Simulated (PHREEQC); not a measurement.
Part of a PHREEQC output (ion-association model, wateq4f.dat) (species under 1e-09 mol/kgw left out):

```
Initial solution 1.

-----------------------------Solution composition------------------------------

	Elements           Molality       Moles

	B                 2.560e-04   2.560e-04
	C(4)              2.700e-02   2.700e-02
	Cl                2.300e-01   2.300e-01
	K                 2.700e-02   2.700e-02
	Na                2.301e-01   2.301e-01

----------------------------Description of solution----------------------------

                                       pH  =   8.004      Charge balance
                                       pe  =   4.000
                        Activity of water  =   0.991
                 Ionic strength (mol/kgw)  =   2.555e-01
                       Mass of water (kg)  =   1.000e+00
                 Total alkalinity (eq/kg)  =   2.713e-02
                       Total CO2 (mol/kg)  =   2.700e-02
                       Temperature (°C)  =  20.00
                  Electrical balance (eq)  =   4.516e-10
 Percent error, 100*(Cat-|An|)/(Cat+|An|)  =   0.00
                               Iterations  =   6
                                  Total H  = 1.110393e+02
                                  Total O  = 5.558758e+01

----------------------------Distribution of species----------------------------

                                               Log       Log       Log    mole V
   Species          Molality    Activity  Molality  Activity     Gamma  cm³/mol

   OH-             9.849e-07   6.785e-07    -6.007    -6.168    -0.162     (0)
   H+              1.256e-08   9.919e-09    -7.901    -8.004    -0.103      0.00
   H2O             5.551e+01   9.913e-01     1.744    -0.004     0.000     18.05
B             2.560e-04
   H3BO3           2.359e-04   2.502e-04    -3.627    -3.602     0.026     (0)
   H2BO3-          2.006e-05   1.323e-05    -4.698    -4.878    -0.181     (0)
C(4)          2.700e-02
   HCO3-           2.448e-02   1.794e-02    -1.611    -1.746    -0.135     (0)
   NaHCO3          1.593e-03   1.690e-03    -2.798    -2.772     0.026     (0)
   CO2             4.079e-04   4.326e-04    -3.389    -3.364     0.026     (0)
   CO3-2           2.641e-04   7.619e-05    -3.578    -4.118    -0.540     (0)
   NaCO3-          2.508e-04   1.838e-04    -3.601    -3.736    -0.135     (0)
Cl            2.300e-01
   Cl-             2.300e-01   1.599e-01    -0.638    -0.796    -0.158     (0)
K             2.700e-02
   K+              2.700e-02   1.877e-02    -1.569    -1.727    -0.158     (0)
Na            2.301e-01
   Na+             2.283e-01   1.674e-01    -0.642    -0.776    -0.135     (0)
   NaHCO3          1.593e-03   1.690e-03    -2.798    -2.772     0.026     (0)
   NaCO3-          2.508e-04   1.838e-04    -3.601    -3.736    -0.135     (0)

------------------------------Saturation indices-------------------------------

  Phase               SI** log IAP   log K(293 K,   1 atm)

  CO2(g)           -1.96     -3.36   -1.41  CO2
  H2(g)           -24.01    -27.14   -3.13  H2
  H2O(g)           -1.65     -0.00    1.64  H2O
  Halite           -3.14     -1.57    1.57  NaCl
  Nahcolite        -1.93     -2.52   -0.59  NaHCO3
  Natron           -4.20     -5.71   -1.51  Na2CO3:10H2O
  O2(g)           -36.90    -39.76   -2.85  O2
  Thermonatrite    -5.83     -5.67    0.16  Na2CO3:H2O
  Trona            -7.63     -8.20   -0.57  NaHCO3:Na2CO3:2H2O

**For a gas, SI = log10(fugacity). Fugacity = pressure * phi / 1 atm.
  For ideal gases, phi = 1.
```

What share of the B does its main species hold, and what mean charge does dissolved B carry?

H3BO3 holds 92 % of the B; over all its species the charge per B is -0.08.

No solid was allowed to form. Rows of some solids may be left out of the saturation table. The pe isn't typed and stays at its default of 4, so the indices of metals, sulfur and redox gases mean little.
